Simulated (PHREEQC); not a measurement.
PHREEQC input (ion-association model, phreeqc.dat):

```
SOLUTION 1
  temp 55
  units mmol/kgw
  pH 7 charge
  N(-3) 6
  Si 1.2
  K 2.4
END
```

Output (species under 1e-10 mol/kgw left out):

```
Initial solution 1.

-----------------------------Solution composition------------------------------

	Elements           Molality       Moles

	K                 2.400e-03   2.400e-03
	N(-3)             6.000e-03   6.000e-03
	Si                1.200e-03   1.200e-03

----------------------------Description of solution----------------------------

                                       pH  =  10.266      Charge balance
                                       pe  =   4.000
    Specific Conductance (µS/cm,  55°C)  = 792
                        Density (g/cm³)  =   0.98582
                               Volume (L)  =   1.01472
                        Activity of water  =   1.000
                 Ionic strength (mol/kgw)  =   2.496e-03
                       Mass of water (kg)  =   1.000e+00
                 Total alkalinity (eq/kg)  =   8.400e-03
                       Temperature (°C)  =  55.00
                  Electrical balance (eq)  =   7.589e-18
 Percent error, 100*(Cat-|An|)/(Cat+|An|)  =   0.00
                               Iterations  =   8
                                  Total H  = 1.110357e+02
                                  Total O  = 5.551245e+01

----------------------------Distribution of species----------------------------

                                               Log       Log       Log    mole V
   Species          Molality    Activity  Molality  Activity     Gamma  cm³/mol

   OH-             1.431e-03   1.350e-03    -2.844    -2.870    -0.025     -3.83
   H2O             5.551e+01   9.998e-01     1.744    -0.000     0.000     18.28
K             2.400e-03
   K+              2.400e-03   2.263e-03    -2.620    -2.645    -0.025      9.68
N(-3)         6.000e-03
   NH3             5.912e-03   5.916e-03    -2.228    -2.228     0.000     24.85
   NH4+            8.780e-05   8.271e-05    -4.057    -4.082    -0.026     18.29
Si            1.200e-03
   H3SiO4-         1.040e-03   9.816e-04    -2.983    -3.008    -0.025     28.06
   H4SiO4          1.516e-04   1.517e-04    -3.819    -3.819     0.000     50.28
   H2SiO4-2        7.945e-06   6.325e-06    -5.100    -5.199    -0.099     (0)

------------------------------Saturation indices-------------------------------

  Phase               SI** log IAP   log K(328 K,   1 atm)

  Chalcedony       -0.58     -3.82   -3.23  SiO2
  H2(g)           -28.66    -31.80   -3.14  H2
  H2O(g)           -0.81     -0.00    0.81  H2O
  NH3(g)           -3.47     -2.23    1.24  NH3
  O2(g)           -16.94    -19.98   -3.05  O2
  Quartz           -0.24     -3.82   -3.58  SiO2
  SiO2(a)          -1.33     -3.82   -2.49  SiO2

**For a gas, SI = log10(fugacity). Fugacity = pressure * phi / 1 atm.
  For ideal gases, phi = 1.
```

This is a speciation only: nothing precipitates in the calculation. Constants without temperature data keep their 25 °C values here. Rows of some solids may be left out of the saturation table. The pe isn't typed and stays at its default of 4, so the indices of metals, sulfur and redox gases mean little. The printed conductance leaves out ions that have no diffusion coefficient in the database. Solids whose constants lack an enthalpy keep their 25 °C log K in the table.
